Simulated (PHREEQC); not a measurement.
PHREEQC input (ion-association model, phreeqc.dat):

```
SOLUTION 1
  temp 75
  units mmol/kgw
  pH 7 charge
  F 31.7
  N(-3) 3.7
  Si 3
  C(4) 1 CO2(g) -3.5
END
```

Output (species under 1e-08 mol/kgw left out):

```
Initial solution 1.

-----------------------------Solution composition------------------------------

	Elements           Molality       Moles

	C(4)              4.223e-06   4.223e-06  Equilibrium with CO2(g)
	F                 3.170e-02   3.170e-02
	N(-3)             3.700e-03   3.700e-03
	Si                3.000e-03   3.000e-03

----------------------------Description of solution----------------------------

                                       pH  =   2.541      Charge balance
                                       pe  =   4.000
    Specific Conductance (µS/cm,  75°C)  = 3188
                        Density (g/cm³)  =   0.97524
                               Volume (L)  =   1.02620
                        Activity of water  =   1.000
                 Ionic strength (mol/kgw)  =   9.596e-03
                       Mass of water (kg)  =   1.000e+00
                 Total alkalinity (eq/kg)  =  -2.800e-02
                       Total CO2 (mol/kg)  =   4.223e-06
                       Temperature (°C)  =  75.00
                  Electrical balance (eq)  =   1.992e-13
 Percent error, 100*(Cat-|An|)/(Cat+|An|)  =   0.00
                               Iterations  =  10
                                  Total H  = 1.110455e+02
                                  Total O  = 5.550734e+01

----------------------------Distribution of species----------------------------

                                               Log       Log       Log    mole V
   Species          Molality    Activity  Molality  Activity     Gamma  cm³/mol

   H+              3.176e-03   2.879e-03    -2.498    -2.541    -0.043      0.00
   H2O             5.551e+01   9.996e-01     1.744    -0.000     0.000     18.48
C(4)          4.223e-06
   CO2             4.222e-06   4.232e-06    -5.374    -5.373     0.001     37.08
F             3.170e-02
   HF              1.386e-02   1.389e-02    -1.858    -1.857     0.001     13.82
   SiF6-2          2.720e-03   1.757e-03    -2.565    -2.755    -0.190     42.63
   F-              1.354e-03   1.208e-03    -2.869    -2.918    -0.050     -2.32
   HF2-            8.142e-05   7.278e-05    -4.089    -4.138    -0.049     22.48
N(-3)         3.700e-03
   NH4+            3.700e-03   3.289e-03    -2.432    -2.483    -0.051     18.09
   NH3             1.310e-08   1.313e-08    -7.883    -7.882     0.001     24.50
Si            3.000e-03
   SiF6-2          2.720e-03   1.757e-03    -2.565    -2.755    -0.190     42.63
   H4SiO4          2.795e-04   2.801e-04    -3.554    -3.553     0.001     49.53

------------------------------Saturation indices-------------------------------

  Phase               SI** log IAP   log K(348 K,   1 atm)

  Chalcedony       -0.50     -3.55   -3.05  SiO2
  CO2(g)           -3.50     -5.37   -1.87  CO2	 Pressure   0.0 atm, phi 1.000
  H2(g)           -13.28    -16.42   -3.13  H2
  H2O(g)           -0.42     -0.00    0.42  H2O
  NH3(g)           -8.81     -7.88    0.93  NH3
  O2(g)           -42.63    -45.73   -3.10  O2
  Quartz           -0.20     -3.55   -3.35  SiO2
  SiO2(a)          -1.19     -3.55   -2.36  SiO2

**For a gas, SI = log10(fugacity). Fugacity = pressure * phi / 1 atm.
  For ideal gases, phi = 1.
```

This is a speciation only: nothing precipitates in the calculation. Species that the database lacks are ignored. Away from 25 °C the constants follow the database's enthalpies or fits; those with neither stay at their 25 °C values. SiF6-2 is the database's only silicon fluoride. Rows of some solids may be left out of the saturation table. The pe isn't typed and stays at its default of 4, so the indices of metals, sulfur and redox gases mean little. The printed conductance leaves out ions that have no diffusion coefficient in the database. Solids whose constants lack an enthalpy keep their 25 °C log K in the table.
